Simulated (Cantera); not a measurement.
Standard-state values (1 bar) from the NASA 1993 polynomials, evaluated with Cantera. Values are per mole of reaction as written; species without (g) are pure solids or liquids, kept so even where they would boil at 1 bar. VN, VO: taken at fixed stoichiometry.

N(g) + 4 VO2(g) → 2 V2O3 + NO2(g)

```csv
T (K),ΔH° (kJ),ΔS° (J/K),ΔG° (kJ),log10 K
300,-1945.4,-777.5,-1712.2,298.11
698,-1918.7,-722.1,-1414.7,105.86
748,-1915.0,-716.9,-1378.7,96.28
798,___,___,___,___
848,-1907.3,-707.3,-1307.5,80.54
898,-1903.3,-702.8,-1272.2,74.00
948,-1899.2,-698.3,-1237.2,68.17
998,___,___,___,___
1048,-1890.7,-689.8,-1167.8,58.21
1098,___,___,___,___
1148,-1881.7,-681.6,-1099.2,50.02
```

Complete the blanks.


- 798, ΔH° (kJ): -1911.2
- 798, ΔS° (J/K): -712.0
- 798, ΔG° (kJ): -1343.0
- 798, log10 K: 87.91
- 998, ΔH° (kJ): -1895.0
- 998, ΔS° (J/K): -694.0
- 998, ΔG° (kJ): -1202.4
- 998, log10 K: 62.93
- 1098, ΔH° (kJ): -1886.3
- 1098, ΔS° (J/K): -685.7
- 1098, ΔG° (kJ): -1133.4
- 1098, log10 K: 53.92
